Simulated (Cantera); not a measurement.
Input: 1 mol Si, 2.7 mol HBr, equilibrated at 1.00 Torr.

Method: chemical equilibrium by Gibbs-energy minimisation in Cantera with the NASA 1993 tables (ideal gas, pure condensed phases). Candidate condensed phases: Br2, Si; 19 gas species. Rates play no part.

Task: What share of the Si ends up in condensed phases as a function of T (°C), at 500, 550, 600, 650, 700, 750, 800, 850?

Result: 
```csv
T (°C),Si condensed (%),as
500,32.9,Si(s)
550,33.4,Si(s)
600,34.0,Si(s)
650,34.8,Si(s)
700,35.4,Si(s)
750,35.1,Si(s)
800,33.0,Si(s)
850,28.0,Si(s)
```
